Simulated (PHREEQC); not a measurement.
PHREEQC input (ion-association model, phreeqc.dat):

```
SOLUTION_MASTER_SPECIES
  Tma  Tma+  0  Tma  74.145  # tetramethylammonium, taken as a free cation
SOLUTION_SPECIES
  Tma+ = Tma+
    -log_k 0
    -gamma 4.0 0
SOLUTION 1
  temp 70
  units mmol/kgw
  pH 7 charge
  F 10.071
  Tma 0.071
END
```

Output (species under 1e-12 mol/kgw left out):

```
Initial solution 1.

-----------------------------Solution composition------------------------------

	Elements           Molality       Moles

	F                 1.007e-02   1.007e-02
	Tma               7.100e-05   7.100e-05

----------------------------Description of solution----------------------------

                                       pH  =   2.818      Charge balance
                                       pe  =   4.000
    Specific Conductance (µS/cm,  70°C)  = 1374
                        Density (g/cm³)  =   0.97785
                               Volume (L)  =   1.02286
                        Activity of water  =   1.000
                 Ionic strength (mol/kgw)  =   1.663e-03
                       Mass of water (kg)  =   1.000e+00
                 Total alkalinity (eq/kg)  =  -1.000e-02
                       Temperature (°C)  =  70.00
                  Electrical balance (eq)  =  -7.672e-17
 Percent error, 100*(Cat-|An|)/(Cat+|An|)  =  -0.00
                               Iterations  =   8
                                  Total H  = 1.110224e+02
                                  Total O  = 5.550622e+01

----------------------------Distribution of species----------------------------

                                               Log       Log       Log    mole V
   Species          Molality    Activity  Molality  Activity     Gamma  cm³/mol

   H+              1.592e-03   1.520e-03    -2.798    -2.818    -0.020      0.00
   OH-             1.117e-10   1.063e-10    -9.952    -9.974    -0.022     -4.23
   H2O             5.551e+01   9.998e-01     1.744    -0.000     0.000     18.43
F             1.007e-02
   HF              8.349e-03   8.352e-03    -2.078    -2.078     0.000     13.74
   F-              1.605e-03   1.526e-03    -2.795    -2.816    -0.022     -2.17
   HF2-            5.863e-05   5.578e-05    -4.232    -4.254    -0.022     22.49
Tma           7.100e-05
   Tma+            7.100e-05   6.756e-05    -4.149    -4.170    -0.022     (0)

------------------------------Saturation indices-------------------------------

  Phase               SI** log IAP   log K(343 K,   1 atm)

  H2(g)           -13.82    -16.96   -3.14  H2
  H2O(g)           -0.52     -0.00    0.51  H2O
  O2(g)           -42.76    -45.85   -3.09  O2

**For a gas, SI = log10(fugacity). Fugacity = pressure * phi / 1 atm.
  For ideal gases, phi = 1.
```

Precipitation was switched off in this run. Species that the database lacks are ignored. (CH3)4N+ isn't in the database: it is added as a free cation with an ion size of 4 Å. Away from 25 °C the constants follow the database's enthalpies or fits; those with neither stay at their 25 °C values. Rows of some solids may be left out of the saturation table. The pe isn't typed and stays at its default of 4, so the indices of metals, sulfur and redox gases mean little. The printed conductance leaves out ions that have no diffusion coefficient in the database. Solids whose constants lack an enthalpy keep their 25 °C log K in the table.
